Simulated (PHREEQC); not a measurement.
PHREEQC input (ion-association model, wateq4f.dat):

```
SOLUTION 1
  temp 60
  units mol/kgw
  pH 7 charge
  F 0.482
  N(-3) 0.175
  Si 0.066
  B 0.00011
  Cl 0.091
END
```

Output (species under 1e-08 mol/kgw left out):

```
Initial solution 1.

-----------------------------Solution composition------------------------------

	Elements           Molality       Moles

	B                 1.100e-04   1.100e-04
	Cl                9.100e-02   9.100e-02
	F                 4.820e-01   4.820e-01
	N(-3)             1.750e-01   1.750e-01
	Si                6.600e-02   6.600e-02

----------------------------Description of solution----------------------------

                                       pH  =   1.417      Charge balance
                                       pe  =   4.000
                        Activity of water  =   0.992
                 Ionic strength (mol/kgw)  =   2.906e-01
                       Mass of water (kg)  =   1.000e+00
                 Total alkalinity (eq/kg)  =  -3.980e-01
                       Temperature (°C)  =  60.00
                  Electrical balance (eq)  =  -7.287e-10
 Percent error, 100*(Cat-|An|)/(Cat+|An|)  =  -0.00
                               Iterations  =  10
                                  Total H  = 1.118461e+02
                                  Total O  = 5.550622e+01

----------------------------Distribution of species----------------------------

                                               Log       Log       Log    mole V
   Species          Molality    Activity  Molality  Activity     Gamma  cm³/mol

   H+              4.958e-02   3.829e-02    -1.305    -1.417    -0.112      0.00
   H2O             5.551e+01   9.921e-01     1.744    -0.003     0.000     18.32
B             1.100e-04
   BF4-            1.089e-04   6.827e-05    -3.963    -4.166    -0.203     (0)
   BF3OH-          1.005e-06   6.302e-07    -5.998    -6.200    -0.203     (0)
   BF2(OH)2-       5.870e-08   3.680e-08    -7.231    -7.434    -0.203     (0)
   H3BO3           3.045e-08   3.256e-08    -7.516    -7.487     0.029     (0)
Cl            9.100e-02
   Cl-             9.100e-02   6.067e-02    -1.041    -1.217    -0.176     (0)
F             4.820e-01
   HF              7.542e-02   8.064e-02    -1.123    -1.093     0.029     (0)
   SiF6-2          6.600e-02   1.587e-02    -1.180    -1.800    -0.619     (0)
   H2F2            4.142e-03   4.429e-03    -2.383    -2.354     0.029     (0)
   F-              1.088e-03   7.178e-04    -2.964    -3.144    -0.180     (0)
   HF2-            3.854e-04   2.544e-04    -3.414    -3.594    -0.180     (0)
   BF4-            1.089e-04   6.827e-05    -3.963    -4.166    -0.203     (0)
   BF3OH-          1.005e-06   6.302e-07    -5.998    -6.200    -0.203     (0)
   BF2(OH)2-       5.870e-08   3.680e-08    -7.231    -7.434    -0.203     (0)
N(-3)         1.750e-01
   NH4+            1.750e-01   1.257e-01    -0.757    -0.901    -0.144     (0)
   NH3             1.692e-08   1.692e-08    -7.772    -7.772     0.000     (0)
Si            6.600e-02
   SiF6-2          6.600e-02   1.587e-02    -1.180    -1.800    -0.619     (0)
   H4SiO4          5.771e-07   6.170e-07    -6.239    -6.210     0.029     (0)

------------------------------Saturation indices-------------------------------

  Phase               SI** log IAP   log K(333 K,   1 atm)

  Chalcedony       -3.02     -6.20   -3.19  SiO2
  Cristobalite     -3.04     -6.20   -3.16  SiO2
  H2(g)           -10.83    -14.12   -3.29  H2
  H2O(g)           -0.70     -0.00    0.70  H2O
  NH3(g)           -8.91     -7.77    1.14  NH3
  O2(g)           -50.98    -54.04   -3.06  O2
  Quartz           -2.68     -6.20   -3.52  SiO2
  Silicagel        -3.53     -6.20   -2.68  SiO2
  SiO2(a)          -3.75     -6.20   -2.45  SiO2

**For a gas, SI = log10(fugacity). Fugacity = pressure * phi / 1 atm.
  For ideal gases, phi = 1.
```

No solid was allowed to form. Species that the database lacks are ignored. Away from 25 °C the constants follow the database's enthalpies or fits; those with neither stay at their 25 °C values. SiF6-2 is the database's only silicon fluoride. Real BF4- forms and hydrolyses slowly; the run takes it at equilibrium. Rows of some solids may be left out of the saturation table. The pe isn't typed and stays at its default of 4, so the indices of metals, sulfur and redox gases mean little. Solids whose constants lack an enthalpy keep their 25 °C log K in the table.
